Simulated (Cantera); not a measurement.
Feed: 1 mol SiHCl₃, 0.019 mol C₃H₈, a varied amount of H₂, held at 133 Pa.

Method: chemical equilibrium by Gibbs-energy minimisation in Cantera with the NASA 1993 tables (ideal gas, pure condensed phases). Candidate condensed phases: C, C₆H₆, C₇H₈, C₈H₁₈, Si, SiC; 109 gas species. Mutual solubility and eutectic melting of coexisting phases are not modelled. The tables' values for SiCl₃ are old estimates. Rates play no part.

Problem. What condenses at these points (T in °C, n(H₂) in mol): (1777, 190); (1277, 47); (2177, 160); (1677, 56); (2077, 130); (1277, 110)?

Solution. 
```json
[
 {"T (°C)": "1777", "n(H₂) in mol": "190", "condensed phases": "gas only", "Si condensed (%)": "0.0"},
 {"T (°C)": "1277", "n(H₂) in mol": "47", "condensed phases": "Si + SiC", "Si condensed (%)": "63.0"},
 {"T (°C)": "2177", "n(H₂) in mol": "160", "condensed phases": "gas only", "Si condensed (%)": "0.0"},
 {"T (°C)": "1677", "n(H₂) in mol": "56", "condensed phases": "SiC", "Si condensed (%)": "4.2"},
 {"T (°C)": "2077", "n(H₂) in mol": "130", "condensed phases": "gas only", "Si condensed (%)": "0.0"},
 {"T (°C)": "1277", "n(H₂) in mol": "110", "condensed phases": "Si + SiC", "Si condensed (%)": "79.1"}
]
```
